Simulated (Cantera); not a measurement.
An isothermal, constant-pressure homogeneous reactor starts with 43.5 % CH4, 56.5 % CO2, at 1375 K and 1900000 Pa.

Computed with Cantera and GRI-Mech 3.0 (53 species, 325 reactions). The pressure lies above the range GRI-Mech 3.0 was tuned for (to about 10 atm).

One state of this run: x CH4 = 0.388; x CO2 = 0.543; x H2O2 = <1e-12; x CH2O = 2.86e-7; x C2H = 1.06e-11; x C2H6 = 0.000663. x: mole fraction; the columns are a selection and need not sum to one.

Which value of t (s) does it belong to?
(A) 1.46
(B) 8.63
(C) 0.00121
(D) 0.248

D, 0.248
